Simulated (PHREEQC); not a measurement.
Part of a PHREEQC output (ion-association model, wateq4f.dat) (species under 1e-09 mol/kgw left out):

```
Initial solution 1.

-----------------------------Solution composition------------------------------

	Elements           Molality       Moles

	B                 1.900e-03   1.900e-03
	S(6)              2.900e-02   2.900e-02
	Si                2.600e-04   2.600e-04

----------------------------Description of solution----------------------------

                                       pH  =   1.468      Charge balance
                                       pe  =   4.000
                        Activity of water  =   0.999
                 Ionic strength (mol/kgw)  =   5.068e-02
                       Mass of water (kg)  =   1.000e+00
                 Total alkalinity (eq/kg)  =  -5.800e-02
                       Temperature (°C)  =  20.00
                  Electrical balance (eq)  =   3.270e-13
 Percent error, 100*(Cat-|An|)/(Cat+|An|)  =   0.00
                               Iterations  =   9
                                  Total H  = 1.110772e+02
                                  Total O  = 5.562896e+01

----------------------------Distribution of species----------------------------

                                               Log       Log       Log    mole V
   Species          Molality    Activity  Molality  Activity     Gamma  cm³/mol

   H+              3.984e-02   3.403e-02    -1.400    -1.468    -0.068      0.00
   H2O             5.551e+01   9.988e-01     1.744    -0.001     0.000     18.05
B             1.900e-03
   H3BO3           1.900e-03   1.922e-03    -2.721    -2.716     0.005     (0)
S(6)          2.900e-02
   HSO4-           1.816e-02   1.491e-02    -1.741    -1.826    -0.085     (0)
   SO4-2           1.084e-02   5.016e-03    -1.965    -2.300    -0.335     (0)
Si            2.600e-04
   H4SiO4          2.600e-04   2.631e-04    -3.585    -3.580     0.005     (0)

------------------------------Saturation indices-------------------------------

  Phase               SI** log IAP   log K(293 K,   1 atm)

  Chalcedony        0.03     -3.58   -3.61  SiO2
  Cristobalite      0.08     -3.58   -3.66  SiO2
  H2(g)           -10.94    -14.06   -3.13  H2
  H2O(g)           -1.64     -0.00    1.64  H2O
  O2(g)           -63.04    -65.89   -2.85  O2
  Quartz            0.48     -3.58   -4.06  SiO2
  Silicagel        -0.51     -3.58   -3.07  SiO2
  SiO2(a)          -0.83     -3.58   -2.75  SiO2

**For a gas, SI = log10(fugacity). Fugacity = pressure * phi / 1 atm.
  For ideal gases, phi = 1.
```

Problem. What share of the S does its main species hold, and what mean charge does dissolved S carry?

Solution. HSO4- holds 63 % of the S; over all its species the charge per S is -1.37.

No solid was allowed to form. The solution is supersaturated, for example in Quartz (slow to form), so a real one may precipitate; this is no full list. Rows of some solids may be left out of the saturation table. The pe isn't typed and stays at its default of 4, so the indices of metals, sulfur and redox gases mean little.
